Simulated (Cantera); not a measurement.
**Reactions in the system Cr-N-O**

Source: NASA polynomial tables (part measured, part estimated), evaluated in Cantera. Values are per mole of reaction as written; species without (g) are pure solids or liquids, kept so even where they would boil at 1 bar.

NO₂(g) + Cr = CrN + 2 O(g)

```csv
T (K),ΔH° (kJ),ΔS° (J/K),ΔG° (kJ),log10 K
300,346.9,95.8,318.2,-55.40
850,358.2,118.9,257.1,-15.80
875,358.5,119.2,254.1,-15.17
900,358.8,119.6,251.2,-14.58
925,359.1,119.9,248.2,-14.01
950,359.4,120.2,245.2,-13.48
975,359.6,120.5,242.2,-12.97
1000,359.9,120.7,239.1,-12.49
1025,360.1,121.0,236.1,-12.03
1050,360.4,121.2,233.1,-11.60
1075,360.6,121.4,230.1,-11.18
```

2 CrN + 3 N₂O(g) = 4 N₂(g) + Cr₂O₃

```json
[
 {"T (K)": "300", "ΔH° (kJ)": "-1145.3", "ΔS° (J/K)": "111.9", "ΔG° (kJ)": "-1178.8", "log10 K": "205.25"},
 {"T (K)": "850", "ΔH° (kJ)": "-1146.7", "ΔS° (J/K)": "111.8", "ΔG° (kJ)": "-1241.6", "log10 K": "76.30"},
 {"T (K)": "875", "ΔH° (kJ)": "-1146.9", "ΔS° (J/K)": "111.4", "ΔG° (kJ)": "-1244.4", "log10 K": "74.29"},
 {"T (K)": "900", "ΔH° (kJ)": "-1147.2", "ΔS° (J/K)": "111.1", "ΔG° (kJ)": "-1247.2", "log10 K": "72.38"},
 {"T (K)": "925", "ΔH° (kJ)": "-1147.6", "ΔS° (J/K)": "110.7", "ΔG° (kJ)": "-1250.0", "log10 K": "70.58"},
 {"T (K)": "950", "ΔH° (kJ)": "-1147.9", "ΔS° (J/K)": "110.4", "ΔG° (kJ)": "-1252.7", "log10 K": "68.88"},
 {"T (K)": "975", "ΔH° (kJ)": "-1148.2", "ΔS° (J/K)": "110.0", "ΔG° (kJ)": "-1255.5", "log10 K": "67.26"},
 {"T (K)": "1000", "ΔH° (kJ)": "-1148.6", "ΔS° (J/K)": "109.6", "ΔG° (kJ)": "-1258.2", "log10 K": "65.72"},
 {"T (K)": "1025", "ΔH° (kJ)": "-1149.0", "ΔS° (J/K)": "109.3", "ΔG° (kJ)": "-1261.0", "log10 K": "64.26"},
 {"T (K)": "1050", "ΔH° (kJ)": "-1149.3", "ΔS° (J/K)": "109.0", "ΔG° (kJ)": "-1263.7", "log10 K": "62.86"},
 {"T (K)": "1075", "ΔH° (kJ)": "-1149.7", "ΔS° (J/K)": "108.6", "ΔG° (kJ)": "-1266.4", "log10 K": "61.53"}
]
```

2 CrN + 3 O(g) = Cr₂O₃ + N₂(g)

```csv
T (K),ΔH° (kJ),ΔS° (J/K),ΔG° (kJ),log10 K
300,-1648.1,-286.3,-1562.2,271.99
850,-1656.2,-302.7,-1398.9,85.96
875,-1656.5,-303.0,-1391.3,83.06
900,-1656.7,-303.3,-1383.8,80.31
925,-1657.0,-303.5,-1376.2,77.71
950,-1657.2,-303.8,-1368.6,75.25
975,-1657.4,-304.1,-1361.0,72.91
1000,-1657.7,-304.3,-1353.4,70.69
1025,-1657.9,-304.5,-1345.8,68.58
1050,-1658.1,-304.7,-1338.2,66.57
1075,-1658.3,-304.9,-1330.5,64.65
```
